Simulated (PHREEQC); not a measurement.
PHREEQC input (ion-association model, wateq4f.dat):

```
SOLUTION 1
  temp 25
  units mmol/kgw
  pH 7 charge
  F 3.4
  K 1.7
  N(-3) 0.0176
  As(5) 0.42
END
```

Output (species under 1e-08 mol/kgw left out):

```
Initial solution 1.

-----------------------------Solution composition------------------------------

	Elements           Molality       Moles

	As(5)             4.200e-04   4.200e-04
	F                 3.400e-03   3.400e-03
	K                 1.700e-03   1.700e-03
	N(-3)             1.760e-05   1.760e-05

----------------------------Description of solution----------------------------

                                       pH  =   3.264      Charge balance
                                       pe  =   4.000
                        Activity of water  =   1.000
                 Ionic strength (mol/kgw)  =   2.290e-03
                       Mass of water (kg)  =   1.000e+00
                 Total alkalinity (eq/kg)  =  -2.102e-03
                       Temperature (°C)  =  25.00
                  Electrical balance (eq)  =  -4.767e-16
 Percent error, 100*(Cat-|An|)/(Cat+|An|)  =  -0.00
                               Iterations  =   7
                                  Total H  = 1.110154e+02
                                  Total O  = 5.550790e+01

----------------------------Distribution of species----------------------------

                                               Log       Log       Log    mole V
   Species          Molality    Activity  Molality  Activity     Gamma  cm³/mol

   H+              5.721e-04   5.446e-04    -3.243    -3.264    -0.021      0.00
   H2O             5.551e+01   9.999e-01     1.744    -0.000     0.000     18.07
As(5)         4.200e-04
   H2AsO4-         3.807e-04   3.611e-04    -3.419    -3.442    -0.023     (0)
   H3AsO4          3.922e-05   3.924e-05    -4.406    -4.406     0.000     (0)
   HAsO4-2         5.667e-08   4.588e-08    -7.247    -7.338    -0.092     (0)
F             3.400e-03
   F-              1.898e-03   1.800e-03    -2.722    -2.745    -0.023     (0)
   HF              1.469e-03   1.470e-03    -2.833    -2.833     0.000     (0)
   HF2-            1.071e-05   1.015e-05    -4.970    -4.994    -0.023     (0)
   H2F2            5.628e-06   5.631e-06    -5.250    -5.249     0.000     (0)
K             1.700e-03
   K+              1.700e-03   1.612e-03    -2.770    -2.793    -0.023     (0)
N(-3)         1.760e-05
   NH4+            1.760e-05   1.669e-05    -4.754    -4.777    -0.023     (0)

------------------------------Saturation indices-------------------------------

  Phase               SI** log IAP   log K(298 K,   1 atm)

  As2O5(cr)       -17.04     -8.81    8.23  As2O5
  H2(g)           -14.53    -17.68   -3.15  H2
  H2O(g)           -1.51     -0.00    1.51  H2O
  NH3(g)          -12.53    -10.76    1.77  NH3
  O2(g)           -54.13    -57.02   -2.89  O2

**For a gas, SI = log10(fugacity). Fugacity = pressure * phi / 1 atm.
  For ideal gases, phi = 1.
```

No solid was allowed to form. Species that the database lacks are ignored. Rows of some solids may be left out of the saturation table. The pe isn't typed and stays at its default of 4, so the indices of metals, sulfur and redox gases mean little.
